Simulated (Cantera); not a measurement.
Cantera run:

```python
import numpy as np
import cantera as ct

gas_names = """
    O2 N2
""".split()
cond_names = """
    Ti(b) TiN(s) TiO(b) TiO2(ru) Ti2O3(b) Ti3O5(b) Ti4O7(s)
""".split()


# ... load() reads the species with a 1 bar reference pressure and builds the phases ...
species = {s.name: s for s in load("nasa_gas.yaml", gas_names) + load("nasa_condensed.yaml", cond_names)}
T = 1825
g = {n: (s.thermo.h(T) - T * s.thermo.s(T)) / (ct.gas_constant * T * np.log(10)) for n, s in species.items()}
valid = cond_names  # the entries whose range holds T


def stable(la, lb):
    # potentials (over RT ln 10) of the two non-metals from log10 p(O2) and log10 p(N2) in bar
    mu = {}
    mu["O"] = (g["O2"] + la) / 2
    mu["N"] = (g["N2"] + lb) / 2
    cost = {}
    for n in valid:
        c = species[n].composition
        cost[n] = (g[n] - sum(c.get(e, 0) * m for e, m in mu.items())) / c["Ti"]
    return min(cost, key=cost.get)


results = []
for lb in [0, -0.8, -1.6, -2.4, -3.2, -4, -4.8, -5.6, -6.4, -7.2, -8]:
    row = [stable(la, lb) for la in [-13, -12.4, -11.8, -11.1, -10.5, -9.9, -9.3, -8.7, -8, -7.4, -6.8, -6.2, -5.6, -5, -4.3, -3.7, -3.1, -2.5, -1.9, -1.2, -0.6, 0]]
    results.append(row)
    print(f"{lb:6.1f}  " + " ".join(f"{valid.index(n):x}" for n in row))
print("key: " + ", ".join(f"{i:x} {n}" for i, n in enumerate(valid)))
```

Result:

```
   0.0  5 5 5 5 6 3 3 3 3 3 3 3 3 3 3 3 3 3 3 3 3 3
  -0.8  5 5 5 5 6 3 3 3 3 3 3 3 3 3 3 3 3 3 3 3 3 3
  -1.6  5 5 5 5 6 3 3 3 3 3 3 3 3 3 3 3 3 3 3 3 3 3
  -2.4  5 5 5 5 6 3 3 3 3 3 3 3 3 3 3 3 3 3 3 3 3 3
  -3.2  5 5 5 5 6 3 3 3 3 3 3 3 3 3 3 3 3 3 3 3 3 3
  -4.0  5 5 5 5 6 3 3 3 3 3 3 3 3 3 3 3 3 3 3 3 3 3
  -4.8  5 5 5 5 6 3 3 3 3 3 3 3 3 3 3 3 3 3 3 3 3 3
  -5.6  5 5 5 5 6 3 3 3 3 3 3 3 3 3 3 3 3 3 3 3 3 3
  -6.4  5 5 5 5 6 3 3 3 3 3 3 3 3 3 3 3 3 3 3 3 3 3
  -7.2  5 5 5 5 6 3 3 3 3 3 3 3 3 3 3 3 3 3 3 3 3 3
  -8.0  5 5 5 5 6 3 3 3 3 3 3 3 3 3 3 3 3 3 3 3 3 3
key: 0 Ti(b), 1 TiN(s), 2 TiO(b), 3 TiO2(ru), 4 Ti2O3(b), 5 Ti3O5(b), 6 Ti4O7(s)
```

Standard-state values (1 bar) from the NASA 1993 polynomials, evaluated with Cantera. TiN, TiO: taken at fixed stoichiometry. Not in the tables: Magnéli phases beyond Ti4O7, Ti2N.
